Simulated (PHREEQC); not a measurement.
Make-up at 25 °C: 0.062 mol/kgw Na2HPO4 and 5.3e-05 mol/kgw (NH4)2SO4. Closed to the air; pH follows from the charge balance.

Model: ion-association model, wateq4f.dat, run in PHREEQC.

| quantity | before | after |
|---|---|---|
| pH | 9.20 | 6.64 |
| ionic strength (mol/kgw) | 0.178 | 0.0621 |
| NH4+ (mol/kgw) | 6.32e-5 | 0.000106 |
| SO4-2 (mol/kgw) | 4.48e-5 | 4.67e-5 |
| NH4SO4- (mol/kgw) | 1.12e-8 | 2.75e-8 |

Question: Name the change that produced these shifts.
A. Na2HPO4 replaced by NaI at the same molality
B. diluted 5-fold with water
C. Na2HPO4 replaced by H3PO4 at the same molality
D. diluted 2-fold with water
E. temperature from 25 to 65 °C

Answer: A, Na2HPO4 replaced by NaI at the same molality

Precipitation was switched off in this run. H3PO4, which wateq4f.dat lacks, is added to it with the constant of phreeqc.dat.
